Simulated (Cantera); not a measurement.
Input (Python, Cantera):

```python
import numpy as np
import cantera as ct

gas = ct.Solution("gri30.yaml")
gas.TPX = 625, 500000, {'C2H4': 1, 'O2': 3.49, 'N2': 13.1}
inlet = ct.Reservoir(gas, clone=True)
gas.equilibrate("HP")  # start burning
reactor = ct.IdealGasConstPressureReactor(gas, energy="on", clone=False)
exhaust = ct.Reservoir(gas, clone=True)
tau = [0.49, 0.18, 0.065, 0.024, 0.0087, 0.0032, 0.0012, 0.00042, 0.00015, 5.6e-05, 2e-05][0]
for a, b in ((inlet, reactor), (reactor, exhaust)):
    ct.MassFlowController(a, b, mdot=lambda t: reactor.mass / tau)
net = ct.ReactorNet([reactor])
show = ['C2H4', 'O2', 'OH', 'CH2CO', 'CH3', 'H']

rows = []
print(f"{'tau/s':>10s}{'T/K':>9s}" + "".join(f"{s:>11s}" for s in show))
for tau in [0.49, 0.18, 0.065, 0.024, 0.0087, 0.0032, 0.0012, 0.00042, 0.00015, 5.6e-05, 2e-05]:
    net.initial_time = 0.0
    net.advance(30 * tau)
    before = gas.X
    net.advance(40 * tau)
    drift = np.max(np.abs(gas.X - before) / (gas.X + 1e-9))
    rows.append([gas.T, *gas[show].X, drift])
    print(f"{tau:10.3e}{gas.T:9.1f}" + "".join(f"{x:11.3e}" for x in gas[show].X))
```

Result:

```
     tau/s      T/K       C2H4         O2         OH      CH2CO        CH3          H
 4.900e-01   2456.9  3.825e-08  2.724e-02  5.294e-03  8.025e-09  5.879e-09  3.539e-04
 1.800e-01   2457.1  1.037e-07  2.737e-02  5.314e-03  2.185e-08  1.595e-08  3.562e-04
 6.500e-02   2457.5  2.839e-07  2.769e-02  5.361e-03  6.050e-08  4.378e-08  3.621e-04
 2.400e-02   2457.7  7.509e-07  2.832e-02  5.464e-03  1.641e-07  1.163e-07  3.767e-04
 8.700e-03   2455.6  1.980e-06  2.932e-02  5.667e-03  4.549e-07  3.086e-07  4.133e-04
 3.200e-03   2446.2  4.964e-06  3.060e-02  6.037e-03  1.256e-06  7.789e-07  5.036e-04
 1.200e-03   2421.3  1.147e-05  3.229e-02  6.698e-03  3.449e-06  1.816e-06  7.257e-04
 4.200e-04   2368.8  2.579e-05  3.492e-02  7.798e-03  1.013e-05  4.159e-06  1.293e-03
 1.500e-04   2290.1  5.502e-05  3.846e-02  8.969e-03  2.764e-05  9.080e-06  2.414e-03
 5.600e-05   2193.1  1.187e-04  4.284e-02  9.691e-03  6.742e-05  1.978e-05  4.098e-03
 2.000e-05   2069.0  3.066e-04  4.968e-02  9.444e-03  1.708e-04  4.937e-05  6.046e-03
```

Model: GRI-Mech 3.0 (53 species, 325 reactions), integrated in Cantera. GRI-Mech 3.0 was tuned for natural gas; its chemistry of ethylene as a main component is partial and can be far from experiment.
